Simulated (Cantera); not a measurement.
An isothermal, constant-pressure homogeneous reactor starts with C₂H₄ : O₂ : N₂ = 0.002 : 0.0021 : 1 (molar parts), equivalence ratio 2.9, at 1423 K and 6.20 bar.

Cantera simulation using GRI-Mech 3.0 (53 species, 325 reactions); the numbers are that mechanism's predictions, not measurements. GRI-Mech 3.0 was tuned for natural gas; its chemistry of ethylene as a main component is partial and can be far from experiment.

x: mole fraction; the columns are a selection and need not sum to one.

```json
[
 {"t (s)": "6.00e-6", "x C₂H₄": "0.00199", "x O₂": "0.00209", "x C₂H₂": "5.67e-8", "x C₂H₆": "<1e-12", "x H₂O₂": "<1e-12"},
 {"t (s)": "2.21e-5", "x C₂H₄": "0.00199", "x O₂": "0.00209", "x C₂H₂": "2.10e-7", "x C₂H₆": "<1e-12", "x H₂O₂": "<1e-12"},
 {"t (s)": "8.12e-5", "x C₂H₄": "0.00199", "x O₂": "0.00209", "x C₂H₂": "1.00e-6", "x C₂H₆": "1.88e-11", "x H₂O₂": "1.11e-12"},
 {"t (s)": "0.000299", "x C₂H₄": "0.000975", "x O₂": "0.00146", "x C₂H₂": "0.000480", "x C₂H₆": "9.61e-6", "x H₂O₂": "7.31e-9"},
 {"t (s)": "0.00110", "x C₂H₄": "(withheld)", "x O₂": "(withheld)", "x C₂H₂": "0.000738", "x C₂H₆": "(withheld)", "x H₂O₂": "(withheld)"},
 {"t (s)": "0.00404", "x C₂H₄": "9.52e-5", "x O₂": "0.000335", "x C₂H₂": "0.000764", "x C₂H₆": "4.10e-6", "x H₂O₂": "3.35e-10"},
 {"t (s)": "0.0149", "x C₂H₄": "3.08e-5", "x O₂": "0.000142", "x C₂H₂": "0.000741", "x C₂H₆": "1.92e-6", "x H₂O₂": "7.81e-11"},
 {"t (s)": "0.0546", "x C₂H₄": "(withheld)", "x O₂": "(withheld)", "x C₂H₂": "0.000715", "x C₂H₆": "(withheld)", "x H₂O₂": "1.42e-11"},
 {"t (s)": "0.201", "x C₂H₄": "5.00e-6", "x O₂": "1.30e-5", "x C₂H₂": "0.000699", "x C₂H₆": "1.62e-7", "x H₂O₂": "1.84e-12"},
 {"t (s)": "0.739", "x C₂H₄": "4.19e-6", "x O₂": "1.31e-6", "x C₂H₂": "0.000691", "x C₂H₆": "6.75e-8", "x H₂O₂": "<1e-12"},
 {"t (s)": "2.72", "x C₂H₄": "4.37e-6", "x O₂": "1.35e-9", "x C₂H₂": "0.000687", "x C₂H₆": "5.26e-8", "x H₂O₂": "<1e-12"},
 {"t (s)": "10.0", "x C₂H₄": "4.78e-6", "x O₂": "<1e-12", "x C₂H₂": "0.000675", "x C₂H₆": "3.87e-8", "x H₂O₂": "<1e-12"}
]
```

Complete the blanks.


- 0.00110, x C₂H₄: 0.000293
- 0.00110, x O₂: 0.000702
- 0.00110, x C₂H₆: 6.94e-6
- 0.00110, x H₂O₂: 1.33e-9
- 0.0546, x C₂H₄: 1.04e-5
- 0.0546, x O₂: 4.97e-5
- 0.0546, x C₂H₆: 6.36e-7
